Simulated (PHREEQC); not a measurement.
Consider water at 20 °C with 1.6 mmol/kgw TMAH and 0.31 mmol/kgw H4SiO4. Closed to the air; pH follows from the charge balance.

Computed with PHREEQC (ion-association model, wateq4f.dat).

Task: Give the saturation index SI = log(IAP/K) of Quartz (SiO2), SiO2(a) (SiO2), Chalcedony (SiO2), before anything precipitates. Which could form?

Result: Quartz -0.85; SiO2(a) -2.15; Chalcedony -1.29. All of them are undersaturated. (pH 11.26.)

(CH3)4N+ isn't in the database: it is added as a free cation with an ion size of 4 Å.
